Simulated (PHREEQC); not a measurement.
A made-up water analysis in mg/kgw, 25 °C, pH 6.73, pe 8.4: Na 573; K 26.8; Ca 124; Mg 17.7; Cl 116; S(6) as SO4 845; Alkalinity as HCO3 807; Li 0.0824; Ba 2.75.

Valence states are taken as typed.

Model: ion-association model, wateq4f.dat, run in PHREEQC.

Task: The ionic strength comes out as 0.0410 mol/kgw. What activity coefficients do CaHCO3+, NaSO4-, HCO3-, KSO4-, Ca+2 get?

Result: CaHCO3+ 0.84, NaSO4- 0.84, HCO3- 0.84, KSO4- 0.84, Ca+2 0.50.

No solid was allowed to form. Saturation is exceeded, for instance for Barite; the values hold only as long as no solid forms.
